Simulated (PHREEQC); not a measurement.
Dissolve 5.1 mmol/kgw HF, 0.24 mmol/kgw (CH3)4NF, 1.2 mmol/kgw (NH4)2SiF6 and 92 mmol/kgw H3PO4 at 25 °C. Closed to the air; pH follows from the charge balance.

All values are PHREEQC results (ion-association model, wateq4f.dat), not measurements.

Each row changes one thing in this solution. No solid was allowed to form.

```json
[
 {"case": "as made", "pH": "1.67", "ionic strength (mol/kgw)": "0.0284", "H3PO4 (mol/kgw)": "0.0672", "H2PO4- (mol/kgw)": "0.0248", "HF (mol/kgw)": "0.00544", "F- (mol/kgw)": "0.000200"},
 {"case": "(CH3)4NF from 0.00024 to 2.4e-05 mol/kgw", "pH": "1.66", "ionic strength (mol/kgw)": "0.0283", "H3PO4 (mol/kgw)": "0.0673", "H2PO4- (mol/kgw)": "0.0247", "HF (mol/kgw)": "0.00531", "F- (mol/kgw)": "0.000194"},
 {"case": "H3PO4 from 0.092 to 0.184 mol/kgw", "pH": "1.50", "ionic strength (mol/kgw)": "0.0408", "H3PO4 (mol/kgw)": "0.147", "H2PO4- (mol/kgw)": "0.0374", "HF (mol/kgw)": "0.00569", "F- (mol/kgw)": "0.000145"},
 {"case": "(NH4)2SiF6 from 0.0012 to 0.012 mol/kgw", "pH": "1.67", "ionic strength (mol/kgw)": "0.0614", "H3PO4 (mol/kgw)": "0.0661", "H2PO4- (mol/kgw)": "0.0259", "HF (mol/kgw)": "0.00634", "F- (mol/kgw)": "0.000250"},
 {"case": "HF left out", "pH": "1.68", "ionic strength (mol/kgw)": "0.0272", "H3PO4 (mol/kgw)": "0.0668", "H2PO4- (mol/kgw)": "0.0252", "HF (mol/kgw)": "0.00350", "F- (mol/kgw)": "0.000132"},
 {"case": "(CH3)4NF from 0.00024 to 0.000216 mol/kgw", "pH": "1.67", "ionic strength (mol/kgw)": "0.0284", "H3PO4 (mol/kgw)": "0.0672", "H2PO4- (mol/kgw)": "0.0248", "HF (mol/kgw)": "0.00543", "F- (mol/kgw)": "0.000199"},
 {"case": "(NH4)2SiF6 replaced by KHF2 at the same molality", "pH": "1.68", "ionic strength (mol/kgw)": "0.0254", "H3PO4 (mol/kgw)": "0.0669", "H2PO4- (mol/kgw)": "0.0251", "HF (mol/kgw)": "0.00719", "F- (mol/kgw)": "0.000268"}
]
```

Some of these states are supersaturated (in Quartz (slow to form), Chalcedony (slow to form), for instance). (CH3)4N+ isn't in the database: it is added as a free cation with an ion size of 4 Å. H3PO4, which wateq4f.dat lacks, is added to it with the constant of phreeqc.dat. SiF6-2 is the database's only silicon fluoride.
